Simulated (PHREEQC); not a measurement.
Predominance of Pb at 40 °C: total Pb 0.0002 mol/kgw, in an inert sodium salt; pH is set by adding NaOH or an inert acid, and the ionic strength runs from 0.10 to 0.62 mol/kgw over the map. No CO2 enters from the air. The second axis is log10 of total S(6) in mol/kgw; Pb is present as Pb, under 0.21 atm of O2. Only these solids could form: Litharge, Anglesite, Larnakite.  Each point names the form that holds most of the Pb.

Equilibrium calculation in PHREEQC: ion-association model, wateq4f.dat.

```
log total S(6) | pH from 1 to 9 in steps of 0.5
  -0.9 | C C C C C C C C C C C C B B B B B
 -1.32 | C C C C C C C C C C C B B B B B B
 -1.73 | C C C C C C C C C C C B B B B B B
 -2.15 | A C C C C C C C C C C B B B B B B
 -2.57 | A A A C C C C C C C B B B B B B B
 -2.98 | A A A A A A A A A A B B B B B B B
  -3.4 | A A A A A A A A A A A B B B B B B
 -3.82 | A A A A A A A A A A A B B B B B B
 -4.23 | A A A A A A A A A A A A B B B B B
 -4.65 | A A A A A A A A A A A A A A D D D
 -5.07 | A A A A A A A A A A A A A A D D D
 -5.48 | A A A A A A A A A A A A A A D D D
  -5.9 | A A A A A A A A A A A A A A D D D
```

Key: A = Pb+2, B = Larnakite (solid), C = Anglesite (solid), D = Pb3(OH)4+2.

Phases and species missing from the database can't appear, and slow reactions may keep a real system off this map. Away from 25 °C the constants follow the database's enthalpies or fits; those with neither stay at their 25 °C values.
